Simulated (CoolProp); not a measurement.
The fluid at 298.15 K and 1.36 MPa flows at 11 m/s in a round tube of 10 mm bore and 45 µm roughness, fully developed (64/Re and Nu = 3.66 if laminar; Colebrook and Gnielinski if turbulent). The same conditions are run with several fluids, on thermodynamics alone (safety and materials aside).

Values from CoolProp's reference Helmholtz-energy equation of state of each fluid (CH2F2 (R32): Tillner-Roth 1997; oxygen: Schmidt 1985; CHF3 (R23): Penoncello 2003; R13: Platzer 1990; C2F6 (R116): Lemmon 2006). The equations of Platzer and Polt are older, rougher fits.

| fluid | Reynolds number | Darcy friction factor | pressure drop (Pa/m) | heat-transfer coefficient (W/(m² K)) | mass flow (kg/h) |
|---|---|---|---|---|---|
| CH2F2 (R32) | 286000 | 0.0298 | 6360 | ___ | 110 |
| oxygen | 93500 | 0.0305 | ___ | 812 | 55.1 |
| CHF3 (R23) | 314000 | 0.0298 | ___ | 1660 | ___ |
| R13 | 495000 | 0.0296 | ___ | 2210 | 206 |
| C2F6 (R116) | 684000 | 0.0296 | 16100 | 3540 | ___ |

**Question.** What belongs in the gaps?

**Answer.** 
- CH2F2 (R32), heat-transfer coefficient (W/(m² K)): 1780
- oxygen, pressure drop (Pa/m): 3270
- CHF3 (R23), pressure drop (Pa/m): 7780
- CHF3 (R23), mass flow (kg/h): 134
- R13, pressure drop (Pa/m): 11900
- C2F6 (R116), mass flow (kg/h): 280

Transport values come from each fluid's own correlations; those of CH2F2 (R32), R13, C2F6 (R116) are estimates that may be off by 10 % or more.
